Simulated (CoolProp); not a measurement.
A single-stage vapour-compression cycle with acetone: evaporating at 281.15 K (dew point), condensing at 301.15 K (bubble point), superheat 0 K, subcooling 0 K, compressor efficiency 0.9, no pressure losses. Each further row changes one setting.

Computed with CoolProp (reference Helmholtz-energy equation of state, Lemmon 2006). It is a short technical equation, of lower accuracy than the large ones.

```
case                              cooling COP  pressure ratio  discharge temperature (K)  refrigerating effect (kJ/kg)  volumetric capacity (kJ/m³)
--------------------------------  -----------  --------------  -------------------------  ----------------------------  ---------------------------
as stated                                   ?            2.49                      315.1                           509                          180
evaporating temperature 286.15 K         16.5            1.96                      311.2                           514                          228
condensing temperature 296.15 K          16.3            2.01                      307.0                           519                          184
subcooling 5 K                           12.3            2.49                      315.1                           519                          184
superheat 10 K                           11.9            2.49                          ?                             ?                            ?
compressor efficiency 0.8                10.7            2.49                      318.8                           509                          180
```

**Question.** Complete the blanks.

**Answer.** 
- as stated, cooling COP: 12.0
- superheat 10 K, discharge temperature (K): 325.4
- superheat 10 K, refrigerating effect (kJ/kg): 522
- superheat 10 K, volumetric capacity (kJ/m³): 178
